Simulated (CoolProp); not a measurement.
A single-stage vapour-compression cycle with the fluid: evaporating at 307.15 K (dew point), condensing at 337.15 K (bubble point), superheat 8 K, subcooling 8 K, compressor efficiency 0.75, no pressure losses. The same conditions are run with several fluids, on thermodynamics alone (safety and materials aside).

Values from CoolProp's reference Helmholtz-energy equation of state of each fluid (isopentane: Lemmon 2006; R1234ze(Z): Akasaka 2019; R1336mzz(Z): McLinden 2020; n-perfluoropentane: Gao 2022; R236FA: Pan 2012; diethyl ether: Thol 2014).

```tsv
fluid	cooling COP	pressure ratio	discharge temperature (K)	refrigerating effect (kJ/kg)	volumetric capacity (kJ/m³)
isopentane	7.22	___	341.8	300	___
R1234ze(Z)	7.16	2.40	___	179	2030
R1336mzz(Z)	7.19	2.67	___	144	976
n-perfluoropentane	6.86	2.58	337.1	72.0	1010
R236FA	6.94	2.33	342.7	119	2800
diethyl ether	7.26	___	344.0	320	939
```

Q: Fill in the missing entries.

A: 
- isopentane, pressure ratio: 2.44
- isopentane, volumetric capacity (kJ/m³): 1080
- R1234ze(Z), discharge temperature (K): 349.8
- R1336mzz(Z), discharge temperature (K): 341.3
- diethyl ether, pressure ratio: 2.61

The compression ends wet for: n-perfluoropentane.
